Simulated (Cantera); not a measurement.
Cantera run, input and output.

```python
import numpy as np
import cantera as ct

gas = ct.Solution("gri30.yaml")


def delay(T, t_max=10):
    gas.TPX = T, 100000, {'C2H4': 1, 'O2': 2.3, 'N2': 13.6}
    reactor = ct.IdealGasReactor(gas, clone=False)
    net = ct.ReactorNet([reactor])
    net.rtol, net.atol = 1e-8, 1e-16
    while net.time < t_max:
        t_old, T_old = net.time, reactor.T
        net.step()
        if reactor.T > T + 400:  # ignition: a rise of 400 K
            return t_old + (T + 400 - T_old) / (reactor.T - T_old) * (net.time - t_old)
    return np.nan


taus = []
for T in [1300, 1375, 1450, 1525, 1600, 1675, 1750, 1825]:
    taus.append(delay(T))
    print(f"T0 = {T:6g} K   tau = {taus[-1]:.4e} s")
```

Result:

```
T0 =   1300 K   tau = 1.2176e-04 s
T0 =   1375 K   tau = 6.9281e-05 s
T0 =   1450 K   tau = 4.5943e-05 s
T0 =   1525 K   tau = 3.3064e-05 s
T0 =   1600 K   tau = 2.5060e-05 s
T0 =   1675 K   tau = 1.9685e-05 s
T0 =   1750 K   tau = 1.5867e-05 s
T0 =   1825 K   tau = 1.3037e-05 s
```

Detailed kinetics in Cantera: GRI-Mech 3.0 (53 species, 325 reactions). GRI-Mech 3.0 was tuned for natural gas; its chemistry of ethylene as a main component is partial and can be far from experiment. Where the delays flatten at high temperature, the 400 K rule measures the pace of heat release, not the induction time.
